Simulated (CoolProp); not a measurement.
A single-stage vapour-compression cycle with the fluid: evaporating at 247.15 K (dew point), condensing at 267.15 K (bubble point), superheat 2 K, subcooling 2 K, compressor efficiency 0.85, no pressure losses. The same conditions are run with several fluids, on thermodynamics alone (safety and materials aside).

Model: reference Helmholtz-energy equation of state of each fluid (isobutane: Bücker 2006; vinyl chloride: Thol 2022; R134a: Tillner-Roth 1994; propane: Lemmon 2009; R404A: Lemmon 2003; R1123: Akasaka 2020), in CoolProp. Blends and air are pseudo-pure fits.

```
fluid           cooling COP  pressure ratio  discharge temperature (K)  refrigerating effect (kJ/kg)  volumetric capacity (kJ/m³)
--------------  -----------  --------------  -------------------------  ----------------------------  ---------------------------
isobutane              9.92            2.26                      273.8                           341                          549
vinyl chloride         9.89            2.31                      293.3                           340                          626
R134a                  9.85            2.30                      277.7                           195                         1020
propane                9.81            2.01                      277.5                           368                         1630
R404A                  9.35            2.11                      276.0                           164                         2000
R1123                  9.52            1.95                      278.6                           174                         3570
```
